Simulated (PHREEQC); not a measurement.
Dissolve 21 mmol/kgw H3PO4, 0.72 mmol/kgw HF and 110 mmol/kgw NiSO4 at 25 °C. It is in equilibrium with CO2 at log p = -2 (atm). Otherwise closed; pH follows from the charge balance.

Computed with PHREEQC (ion-association model, wateq4f.dat).

Precipitation was switched off in this run.

**Question.** Estimate the pH, ionic strength.

**Answer.** pH 2.34; ionic strength 0.243 mol/kgw.

**Question.** In which forms is S present?

**Answer.** SO4-2 48 %, NiSO4 44 %, HSO4- 8.0 % of the S.

Complexes and solids missing from the database can't appear. H3PO4, which wateq4f.dat lacks, is added to it with the constant of phreeqc.dat. The database has no phosphate complexes of Ni.
